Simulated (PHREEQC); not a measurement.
Solution (20 °C): 0.33 mol MgCl2, 0.0035 mol Na2CO3 and 0.0083 mol NaCl per kg of water. Closed to the air; pH follows from the charge balance.

Equilibrium calculation in PHREEQC: Pitzer model, pitzer.dat.

This is a speciation only: nothing precipitates in the calculation.

**Question.** Order these C species by the share of C that they hold, largest first: MgCO3, HCO3-, CO3-2.

**Answer.** MgCO3 (56 %), CO3-2 (33 %), HCO3- (11 %)

The pH is 9.52 and the ionic strength 1.00 mol/kgw. Examples of supersaturated solids here: Brucite, Magnesite (slow to form). Others may be too.
